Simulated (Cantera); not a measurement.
# Reactions in the system Al-N-O

Standard-state values (1 bar) from the NASA 1993 polynomials, evaluated with Cantera. Values are per mole of reaction as written; species without (g) are pure solids or liquids, kept so even where they would boil at 1 bar.

2 Al + NO₂(g) ⇌ NO(g) + Al₂O(g)

| T (K) | ΔH° (kJ) | ΔS° (J/K) | ΔG° (kJ) | log10 K | condensed phases |
|---|---|---|---|---|---|
| 300 | -88.1 | 166.3 | -138.0 | 24.03 | Al(s) |
| 1050 | -120.9 | 127.2 | -254.4 | 12.66 | Al(l) |
| 1100 | -122.0 | 126.1 | -260.7 | 12.38 | Al(l) |
| 1150 | -123.1 | 125.2 | -267.0 | 12.13 | Al(l) |
| 1200 | -124.2 | 124.2 | -273.2 | 11.89 | Al(l) |
| 1250 | -125.3 | 123.3 | -279.4 | 11.68 | Al(l) |
| 1300 | -126.4 | 122.5 | -285.6 | 11.47 | Al(l) |
| 1350 | -127.5 | 121.6 | -291.7 | 11.29 | Al(l) |
| 1400 | -128.6 | 120.8 | -297.7 | 11.11 | Al(l) |
